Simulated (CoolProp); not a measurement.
CHF3 (R23) at 298.15 K and 1.23 MPa flows at 1.2 m/s in a round tube of 20 mm bore and 45 µm roughness, fully developed (64/Re and Nu = 3.66 if laminar; Colebrook and Gnielinski if turbulent). Each further row changes one setting.

Values from CoolProp's reference Helmholtz-energy equation of state, Penoncello 2003.

| case | Reynolds number | Darcy friction factor | pressure drop (Pa/m) | heat-transfer coefficient (W/(m² K)) | mass flow (kg/h) |
|---|---|---|---|---|---|
| as stated | ___ | ___ | ___ | 140 | 52.4 |
| velocity 2.4 m/s | 123000 | 0.0255 | 142 | ___ | 105 |
| diameter 40 mm | 123000 | ___ | 15.4 | 117 | 209 |

Question: What belongs in the gaps?

Answer: 
- as stated, Reynolds number: 61400
- as stated, Darcy friction factor: 0.0266
- as stated, pressure drop (Pa/m): 36.9
- velocity 2.4 m/s, heat-transfer coefficient (W/(m² K)): 269
- diameter 40 mm, Darcy friction factor: 0.0222

Viscosity comes from a separate model (Shan 2000). Thermal conductivity comes from a separate model (Shan 2000).
